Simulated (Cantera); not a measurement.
Input (Python, Cantera) and output of one run.

```python
import numpy as np
import cantera as ct

gas_names = """
    O2 N2
""".split()
cond_names = """
    AL(L) ALN(s) AL2O3(a)
""".split()


# ... load() reads the species with a 1 bar reference pressure and builds the phases ...
species = {s.name: s for s in load("nasa_gas.yaml", gas_names) + load("nasa_condensed.yaml", cond_names)}
T = 1675
g = {n: (s.thermo.h(T) - T * s.thermo.s(T)) / (ct.gas_constant * T * np.log(10)) for n, s in species.items()}
valid = cond_names  # the entries whose range holds T


def stable(la, lb):
    # potentials (over RT ln 10) of the two non-metals from log10 p(O2) and log10 p(N2) in bar
    mu = {}
    mu["O"] = (g["O2"] + la) / 2
    mu["N"] = (g["N2"] + lb) / 2
    cost = {}
    for n in valid:
        c = species[n].composition
        cost[n] = (g[n] - sum(c.get(e, 0) * m for e, m in mu.items())) / c["Al"]
    return min(cost, key=cost.get)


results = []
for lb in [0, -0.7, -1.4, -2.1, -2.9, -3.6, -4.3, -5, -5.7, -6.4, -7.1, -7.9, -8.6, -9.3, -10]:
    row = [stable(la, lb) for la in [-27, -25.4, -23.7, -22.1, -20.4, -18.8, -17.1, -15.5, -13.8, -12.2, -10.5, -8.9, -7.2, -5.6, -3.9, -2.3, -0.6, 1]]
    results.append(row)
    print(f"{lb:6.1f}  " + " ".join(f"{valid.index(n):x}" for n in row))
print("key: " + ", ".join(f"{i:x} {n}" for i, n in enumerate(valid)))
```

It prints:

```
   0.0  1 1 1 1 1 1 2 2 2 2 2 2 2 2 2 2 2 2
  -0.7  1 1 1 1 1 1 2 2 2 2 2 2 2 2 2 2 2 2
  -1.4  1 1 1 1 1 2 2 2 2 2 2 2 2 2 2 2 2 2
  -2.1  1 1 1 1 1 2 2 2 2 2 2 2 2 2 2 2 2 2
  -2.9  1 1 1 1 1 2 2 2 2 2 2 2 2 2 2 2 2 2
  -3.6  1 1 1 1 2 2 2 2 2 2 2 2 2 2 2 2 2 2
  -4.3  1 1 1 1 2 2 2 2 2 2 2 2 2 2 2 2 2 2
  -5.0  1 1 1 1 2 2 2 2 2 2 2 2 2 2 2 2 2 2
  -5.7  1 1 1 1 2 2 2 2 2 2 2 2 2 2 2 2 2 2
  -6.4  1 1 1 2 2 2 2 2 2 2 2 2 2 2 2 2 2 2
  -7.1  1 1 1 2 2 2 2 2 2 2 2 2 2 2 2 2 2 2
  -7.9  1 1 1 2 2 2 2 2 2 2 2 2 2 2 2 2 2 2
  -8.6  0 0 0 2 2 2 2 2 2 2 2 2 2 2 2 2 2 2
  -9.3  0 0 0 2 2 2 2 2 2 2 2 2 2 2 2 2 2 2
 -10.0  0 0 0 2 2 2 2 2 2 2 2 2 2 2 2 2 2 2
key: 0 AL(L), 1 ALN(s), 2 AL2O3(a)
```

Cantera with NASA thermochemical tables; ideal gases at 1 bar, condensed phases pure.
